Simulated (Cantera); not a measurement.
An isothermal, constant-pressure homogeneous reactor starts with 25.6 % CH4, 74.4 % H2O, at 1700 K and 42000 Pa.

Detailed kinetics in Cantera: GRI-Mech 3.0 (53 species, 325 reactions).

x: mole fraction; the columns are a selection and need not sum to one.

| t (s) | x CH4 | x H2O | x O | x CH2CO | x H2O2 |
|---|---|---|---|---|---|
| 1.00e-5 | 0.256 | 0.744 | 1.25e-11 | <1e-12 | <1e-12 |
| 3.36e-5 | 0.256 | 0.743 | 1.10e-10 | <1e-12 | <1e-12 |
| 0.000113 | 0.255 | 0.743 | 8.07e-10 | 4.31e-11 | 3.42e-12 |
| 0.000380 | 0.251 | 0.742 | 3.20e-9 | 2.46e-8 | 1.42e-11 |
| 0.00128 | 0.226 | 0.731 | 5.26e-9 | 4.67e-6 | 2.61e-11 |
| 0.00429 | … | 0.693 | … | … | 1.91e-11 |
| 0.0144 | 0.0968 | 0.639 | 1.75e-9 | 9.77e-5 | 1.50e-11 |
| 0.0485 | 0.0436 | 0.577 | 1.50e-9 | 0.000100 | 1.31e-11 |
| 0.163 | 0.0246 | 0.491 | 1.42e-9 | 5.95e-5 | 8.50e-12 |
| 0.548 | 0.0160 | 0.390 | 1.30e-9 | 1.93e-5 | 4.12e-12 |
| 1.84 | … | 0.319 | 1.25e-9 | … | 2.33e-12 |
| 6.19 | 0.000708 | 0.299 | 1.20e-9 | 3.96e-8 | 1.94e-12 |
| 20.8 | 9.77e-7 | 0.298 | 1.21e-9 | 2.05e-11 | 1.96e-12 |
| 70.0 | 5.46e-9 | 0.298 | 1.21e-9 | <1e-12 | 1.96e-12 |

Some entries are withheld; supply them.


- 0.00429, x CH4: 0.168
- 0.00429, x O: 2.88e-9
- 0.00429, x CH2CO: 5.58e-5
- 1.84, x CH4: 0.00652
- 1.84, x CH2CO: 2.62e-6
